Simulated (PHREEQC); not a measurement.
A solution holds 0.0095 mol/kgw NaHSO4, 0.061 mol/kgw NaF and 0.094 mol/kgw KCl, at 25 °C. Closed to the air; pH follows from the charge balance.

Computed with PHREEQC (ion-association model, phreeqc.dat).

Problem. Give the saturation index SI = log(IAP/K) of Sylvite (KCl), Halite (NaCl), before anything precipitates. Which could form?

Solution. Sylvite -3.24; Halite -4.02. All of them are undersaturated. (pH 3.82.)
